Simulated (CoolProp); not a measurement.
The fluid at 298.15 K and 0.00491 MPa (gas) is heated at constant pressure to 439.1 K. The same conditions are run with several fluids, on thermodynamics alone (safety and materials aside).

Model: reference Helmholtz-energy equation of state of each fluid (1,2-dichloroethane: Thol 2015; R141b: Lemmon 2006; diethyl ether: Thol 2014; R134a: Tillner-Roth 1994; R152A: Outcalt 1996), in CoolProp.

Task: Rank 1,2-dichloroethane, R141b, diethyl ether, R134a, R152A by heat (kJ/kg), highest first.

Result: diethyl ether (261), R152A (167), R134a (134), 1,2-dichloroethane (126), R141b (120)

```csv
fluid,final density (kg/m³)
"1,2-dichloroethane",0.133
R141b,0.157
diethyl ether,0.0997
R134a,0.137
R152A,0.0889
```
